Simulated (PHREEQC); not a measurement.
Model water analysis in mg/kgw, 22 °C, pH 6.9:

```
constituent         mg/kgw
------------------  ------
Na                    1550
K                       35
Ca                     214
Mg                    56.4
Cl                    2630
S(6) as SO4            270
Alkalinity as HCO3   0.286
Br                    6.98
Ba                    1.94
```

Cl is adjusted to close the charge balance.
Valence states are taken as typed.

All values are PHREEQC results (Pitzer model, pitzer.dat), not measurements.

Question: Give the saturation index SI = log(IAP/K) of Barite (BaSO4), Mirabilite (Na2SO4:10H2O), before anything precipitates. Which could form?

Answer: Barite +1.49; Mirabilite -4.27. Supersaturated: Barite. (pH 6.90.)
